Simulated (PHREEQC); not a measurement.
Predominance of Fe at 25 °C: total Fe 3e-06 mol/kgw, in an inert sodium salt; pH is set by adding NaOH or an inert acid, and the ionic strength runs from 0.0011 to 0.58 mol/kgw over the map. No CO2 enters from the air. The second axis is log10 of total S(6) in mol/kgw; Fe is present as Fe(3), under 0.21 atm of O2. The run lets Goethite, Jarosite-Na precipitate or redissolve, and no other solid.  Each point names the form that holds most of the Fe.

All values are PHREEQC results (ion-association model, wateq4f.dat), not measurements.

Problem. At log total S(6) = -1.57, how does the predominant form change with pH (grid from 1 to 13, step 1)?

Solution. FeSO4+ at pH 1 to 2; Goethite (solid) at pH 3 to 13.

Problem. At log total S(6) = -4.23, how does the predominant form change with pH (grid from 1 to 13, step 1)?

Solution. Fe+3 at pH 1; Goethite (solid) at pH 2 to 13.

Phases and species missing from the database can't appear, and slow reactions may keep a real system off this map.
